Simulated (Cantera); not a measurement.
Source: NASA polynomial tables (part measured, part estimated), evaluated in Cantera. Values are per mole of reaction as written; species without (g) are pure solids or liquids, kept so even where they would boil at 1 bar.

3 H2O2(g) + 6 CsCl → 6 HCl(g) + 6 Cs(g) + 2 O3(g)

| T (K) | ΔH° (kJ) | ΔS° (J/K) | ΔG° (kJ) | log10 K |
|---|---|---|---|---|
| 1650 | ___ | ___ | ___ | ___ |
| 1750 | 2878.2 | 945.2 | 1224.1 | -36.54 |
| 1850 | ___ | ___ | ___ | ___ |
| 1950 | ___ | ___ | ___ | ___ |
| 2050 | 2814.1 | 911.4 | 945.8 | -24.10 |
| 2150 | ___ | ___ | ___ | ___ |

### Question
What belongs in the gaps?

### Answer

- 1650, ΔH° (kJ): 2900.4
- 1650, ΔS° (J/K): 958.3
- 1650, ΔG° (kJ): 1319.3
- 1650, log10 K: -41.76
- 1850, ΔH° (kJ): 2856.3
- 1850, ΔS° (J/K): 933.0
- 1850, ΔG° (kJ): 1130.2
- 1850, log10 K: -31.91
- 1950, ΔH° (kJ): 2834.9
- 1950, ΔS° (J/K): 921.8
- 1950, ΔG° (kJ): 1037.5
- 1950, log10 K: -27.79
- 2150, ΔH° (kJ): 2793.9
- 2150, ΔS° (J/K): 901.7
- 2150, ΔG° (kJ): 855.2
- 2150, log10 K: -20.78
